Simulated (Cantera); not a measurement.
Dilute partial oxidation

An isothermal, constant-pressure homogeneous reactor starts with 0.742 % C2H4, 4.09 % O2, 95.2 % N2, equivalence ratio 0.54, at 973 K and 1.70 bar.

Cantera simulation using GRI-Mech 3.0 (53 species, 325 reactions); the numbers are that mechanism's predictions, not measurements. GRI-Mech 3.0 was tuned for natural gas; its chemistry of ethylene as a main component is partial and can be far from experiment. Below about 1000 K GRI-Mech 3.0 lacks low-temperature oxidation paths. The temperature is held fixed by assumption; the heat of reaction is taken as removed at once.

```
t (s)       x C2H4    x O2    x N2O    x CH3     x OH    x C2H2      x CO
--------  --------  ------  -------  -------  -------  --------  --------
0.000100   0.00742  0.0409   <1e-12   <1e-12   <1e-12  2.90e-12    <1e-12
0.000351   0.00742  0.0409   <1e-12   <1e-12   <1e-12  1.02e-11    <1e-12
0.00123    0.00742  0.0409   <1e-12   <1e-12   <1e-12  3.57e-11    <1e-12
0.00433    0.00742  0.0409   <1e-12   <1e-12   <1e-12  1.25e-10    <1e-12
0.0152     0.00742  0.0409   <1e-12   <1e-12   <1e-12  4.40e-10    <1e-12
0.0534     0.00742  0.0409   <1e-12   <1e-12   <1e-12   1.55e-9    <1e-12
0.187      0.00742  0.0409   <1e-12   <1e-12   <1e-12   5.42e-9  2.25e-12
0.658      0.00742  0.0409   <1e-12   <1e-12   <1e-12   1.90e-8  8.76e-11
2.31      9.26e-11  0.0222  4.83e-8  1.76e-9  7.26e-8    <1e-12   0.00708
8.11        <1e-12  0.0193  2.07e-7   <1e-12  4.66e-8    <1e-12   0.00134
28.5        <1e-12  0.0187  2.62e-7   <1e-12  1.43e-8    <1e-12   9.96e-5
100         <1e-12  0.0187  2.29e-7   <1e-12  4.21e-9    <1e-12   9.78e-6
```
x: mole fraction; the columns are a selection and need not sum to one.

Equilibrium at this temperature and pressure: C2H4 <1e-12, O2 0.0186, N2O 9.20e-10, CH3 <1e-12, OH 1.24e-8, C2H2 <1e-12, CO 1.99e-12 (gas phase only).
